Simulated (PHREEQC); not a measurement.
Predominance of Mn at 25 °C: total Mn 7e-06 mol/kgw, C(4) 0.013, in an inert sodium salt; pH is set by adding NaOH or an inert acid, and the ionic strength runs from 0.14 to 0.30 mol/kgw over the map. No CO2 enters from the air. The second axis is pe, inside the stability field of water, with full redox equilibrium; C(-4) is shut off. The run lets Rhodochrosite, Pyrochroite, Pyrolusite, Manganite, Hausmannite, Bixbyite precipitate or redissolve, and no other solid.  Each point names the form that holds most of the Mn.

Computed with PHREEQC (ion-association model, wateq4f.dat).

### Question
At pe = 8, how does the predominant form change with pH (grid from 1 to 12, step 1)?

### Answer
Mn+2 at pH 1 to 7; Bixbyite (solid) at pH 8; Pyrolusite (solid) at pH 9 to 12.

### Question
At pe = 14, how does the predominant form change with pH (grid from 1 to 6, step 1)?

### Answer
Mn+2 at pH 1 to 4; Pyrolusite (solid) at pH 5 to 6.

Phases and species missing from the database can't appear, and slow reactions may keep a real system off this map.
